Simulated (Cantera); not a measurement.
What does this Cantera script print?

```python
import numpy as np
import cantera as ct

gas_names = """
    Fe FeO Fe(OH)2 H HO2 H2 H2O H2O2 H2S H2SO4 O OH O2 O3 S SH SO SO2 SO3 S2 S2O S8
""".split()
cond_names = """
    Fe(a) Fe(c) Fe(d) Fe(L) FeO(s) FeO(L) Fe(OH)2(s) Fe(OH)3(s) FeS(a) FeS(b) FeS(c) FeS(L) FeSO4(s)
    FeS2(s) Fe2O3(s) Fe2S3O12(s) Fe3O4(s) H2O(s) H2O(L) H2SO4(L) S(cr1) S(cr2) S(L)
""".split()


# ... load() reads the species with a 1 bar reference pressure and builds the phases ...
atoms = {
    'FeS': {'Fe': 1, 'S': 1},
    'H2': {'H': 2},
    'H2O': {'H': 2, 'O': 1},
}
top_T = {'FeSO4(s)': 950, 'FeS2(s)': 1010, 'Fe2O3(s)': 1830, 'Fe2S3O12(s)': 1100, 'Fe3O4(s)': 1870}  # K; cautious upper limits of use, not melting points


# ... equilibrate(T, P, feed) seeds the gas with the atoms and calls Mixture.equilibrate('TP', solver="vcs", rtol=1e-11, max_steps=5000) ...
results = []
feed = {'FeS': 1, 'H2': 0.81, 'H2O': 6.2}  # mol
for P in [10, 42, 180, 750, 3200, 13000, 56000, 240000, 1000000]:
    for T in [1298, 1323, 1348, 1373, 1398, 1423, 1448, 1473, 1498, 1523, 1548]:
        mix = equilibrate(T, P, feed)
        results.append((T, P, feed, dict(zip(mix.species_names, mix.species_moles))))

for T, P, feed, n in results:
    print(f"{T:7g} {P:10.4g}  " + (" + ".join(c for c in cond_names if n.get(c, 0) > 1e-12) or "gas only"))
```

It prints:

```
   1298         10  FeO(s)
   1323         10  FeO(s)
   1348         10  FeO(s)
   1373         10  FeO(s)
   1398         10  FeO(s)
   1423         10  FeO(s)
   1448         10  FeO(s)
   1473         10  FeO(s)
   1498         10  FeO(s)
   1523         10  FeO(s)
   1548         10  FeO(s)
   1298         42  FeO(s)
   1323         42  FeO(s)
   1348         42  FeO(s)
   1373         42  FeO(s)
   1398         42  FeO(s)
   1423         42  FeO(s)
   1448         42  FeO(s)
   1473         42  FeO(s)
   1498         42  FeO(s)
   1523         42  FeO(s)
   1548         42  FeO(s)
   1298        180  FeO(s) + FeS(c)
   1323        180  FeO(s) + FeS(c)
   1348        180  FeO(s) + FeS(c)
   1373        180  FeO(s)
   1398        180  FeO(s)
   1423        180  FeO(s)
   1448        180  FeO(s)
   1473        180  FeO(s)
   1498        180  FeO(s)
   1523        180  FeO(s)
   1548        180  FeO(s)
   1298        750  FeO(s) + FeS(c)
   1323        750  FeO(s) + FeS(c)
   1348        750  FeO(s) + FeS(c)
   1373        750  FeO(s) + FeS(c)
   1398        750  FeO(s) + FeS(c)
   1423        750  FeO(s) + FeS(c)
   1448        750  FeO(s) + FeS(c)
   1473        750  FeO(s)
   1498        750  FeO(s)
   1523        750  FeO(s)
   1548        750  FeO(s)
   1298       3200  FeO(s) + FeS(c)
   1323       3200  FeO(s) + FeS(c)
   1348       3200  FeO(s) + FeS(c)
   1373       3200  FeO(s) + FeS(c)
   1398       3200  FeO(s) + FeS(c)
   1423       3200  FeO(s) + FeS(c)
   1448       3200  FeO(s) + FeS(c)
   1473       3200  FeO(s) + FeS(L)
   1498       3200  FeO(s) + FeS(L)
   1523       3200  FeO(s) + FeS(L)
   1548       3200  FeO(s) + FeS(L)
   1298    1.3e+04  FeO(s) + FeS(c)
   1323    1.3e+04  FeO(s) + FeS(c)
   1348    1.3e+04  FeO(s) + FeS(c)
   1373    1.3e+04  FeO(s) + FeS(c)
   1398    1.3e+04  FeO(s) + FeS(c)
   1423    1.3e+04  FeO(s) + FeS(c)
   1448    1.3e+04  FeO(s) + FeS(c)
   1473    1.3e+04  FeO(s) + FeS(L)
   1498    1.3e+04  FeO(s) + FeS(L)
   1523    1.3e+04  FeO(s) + FeS(L)
   1548    1.3e+04  FeO(s) + FeS(L)
   1298    5.6e+04  FeO(s) + FeS(c)
   1323    5.6e+04  FeO(s) + FeS(c)
   1348    5.6e+04  FeO(s) + FeS(c)
   1373    5.6e+04  FeO(s) + FeS(c)
   1398    5.6e+04  FeO(s) + FeS(c)
   1423    5.6e+04  FeO(s) + FeS(c)
   1448    5.6e+04  FeO(s) + FeS(c)
   1473    5.6e+04  FeO(s) + FeS(L)
   1498    5.6e+04  FeO(s) + FeS(L)
   1523    5.6e+04  FeO(s) + FeS(L)
   1548    5.6e+04  FeO(s) + FeS(L)
   1298    2.4e+05  FeO(s) + FeS(c)
   1323    2.4e+05  FeO(s) + FeS(c)
   1348    2.4e+05  FeO(s) + FeS(c)
   1373    2.4e+05  FeO(s) + FeS(c)
   1398    2.4e+05  FeO(s) + FeS(c)
   1423    2.4e+05  FeO(s) + FeS(c)
   1448    2.4e+05  FeO(s) + FeS(c)
   1473    2.4e+05  FeO(s) + FeS(L)
   1498    2.4e+05  FeO(s) + FeS(L)
   1523    2.4e+05  FeO(s) + FeS(L)
   1548    2.4e+05  FeO(s) + FeS(L)
   1298      1e+06  FeO(s) + FeS(c)
   1323      1e+06  FeO(s) + FeS(c)
   1348      1e+06  FeO(s) + FeS(c)
   1373      1e+06  FeO(s) + FeS(c)
   1398      1e+06  FeO(s) + FeS(c)
   1423      1e+06  FeO(s) + FeS(c)
   1448      1e+06  FeO(s) + FeS(c)
   1473      1e+06  FeO(s) + FeS(L)
   1498      1e+06  FeO(s) + FeS(L)
   1523      1e+06  FeO(s) + FeS(L)
   1548      1e+06  FeO(s) + FeS(L)
```

Cantera equilibrium calculation (NASA polynomials, part measured and part estimated; ideal gas, pure solids and liquids). Metal and sulfide melt together well below either melting point, which pure phases cannot show. Mutual solubility and eutectic melting of coexisting phases are not modelled. The tables' stoichiometric FeO is somewhat more stable than real wüstite, so its field is too wide. FeO, FeS: taken at fixed stoichiometry.
